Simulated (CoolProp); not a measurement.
A single-stage vapour-compression cycle with the fluid: evaporating at 291.15 K (dew point), condensing at 347.15 K (bubble point), superheat 2 K, subcooling 5 K, compressor efficiency 0.75, no pressure losses. The same conditions are run with several fluids, on thermodynamics alone (safety and materials aside).

Values from CoolProp's reference Helmholtz-energy equation of state of each fluid (acetone: Lemmon 2006; chloromethane (R40): Thol 2014; propyne: Polt 1992; R1224YDZ: Akasaka 2023; R245fa: Akasaka 2015; R142b: Lemmon 2006). The equations of Platzer and Polt are older, rougher fits.

```json
[
 {"fluid": "acetone", "cooling COP": "3.42", "pressure ratio": "8.00", "discharge temperature (K)": "386.9", "refrigerating effect (kJ/kg)": "(withheld)", "volumetric capacity (kJ/m³)": "(withheld)"},
 {"fluid": "chloromethane (R40)", "cooling COP": "3.17", "pressure ratio": "4.14", "discharge temperature (K)": "411.3", "refrigerating effect (kJ/kg)": "298", "volumetric capacity (kJ/m³)": "(withheld)"},
 {"fluid": "propyne", "cooling COP": "3.13", "pressure ratio": "4.17", "discharge temperature (K)": "377.2", "refrigerating effect (kJ/kg)": "348", "volumetric capacity (kJ/m³)": "2990"},
 {"fluid": "R1224YDZ", "cooling COP": "3.01", "pressure ratio": "(withheld)", "discharge temperature (K)": "348.7", "refrigerating effect (kJ/kg)": "109", "volumetric capacity (kJ/m³)": "797"},
 {"fluid": "R245fa", "cooling COP": "3.03", "pressure ratio": "5.95", "discharge temperature (K)": "350.0", "refrigerating effect (kJ/kg)": "127", "volumetric capacity (kJ/m³)": "(withheld)"},
 {"fluid": "R142b", "cooling COP": "3.03", "pressure ratio": "4.47", "discharge temperature (K)": "359.6", "refrigerating effect (kJ/kg)": "138", "volumetric capacity (kJ/m³)": "1680"}
]
```

### Question
Some entries are withheld; supply them.

### Answer

- acetone, refrigerating effect (kJ/kg): 432
- acetone, volumetric capacity (kJ/m³): 237
- chloromethane (R40), volumetric capacity (kJ/m³): 3190
- R1224YDZ, pressure ratio: 5.55
- R245fa, volumetric capacity (kJ/m³): 833
